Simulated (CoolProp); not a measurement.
A single-stage vapour-compression cycle with the fluid: evaporating at 301.15 K (dew point), condensing at 349.15 K (bubble point), superheat 5 K, subcooling 0 K, compressor efficiency 0.7, no pressure losses. The same conditions are run with several fluids, on thermodynamics alone (safety and materials aside).

Model: reference Helmholtz-energy equation of state of each fluid (chlorine: Thol 2021; R1336mzz(Z): McLinden 2020; isopentane: Lemmon 2006; isobutane: Bücker 2006; CF3OCH3 (HFE-143m): Akasaka 2012; cyclopentane: Gedanitz 2015), in CoolProp.

```
fluid               cooling COP  pressure ratio  discharge temperature (K)  refrigerating effect (kJ/kg)  volumetric capacity (kJ/m³)
------------------  -----------  --------------  -------------------------  ----------------------------  ---------------------------
chlorine                   3.48            2.98                      430.0                           198                         5180
R1336mzz(Z)                 ___            4.68                      349.6                           110                          612
isopentane                 3.44            4.07                      350.4                           235                          709
isobutane                  3.18            3.23                      355.0                           ___                         2010
CF3OCH3 (HFE-143m)         2.92            3.25                      361.8                           103                         2990
cyclopentane               3.77            4.75                      370.3                           317                          ___
```

Question: Complete the blanks.

Answer: 
- R1336mzz(Z), cooling COP: 3.36
- isobutane, refrigerating effect (kJ/kg): 208
- cyclopentane, volumetric capacity (kJ/m³): 424
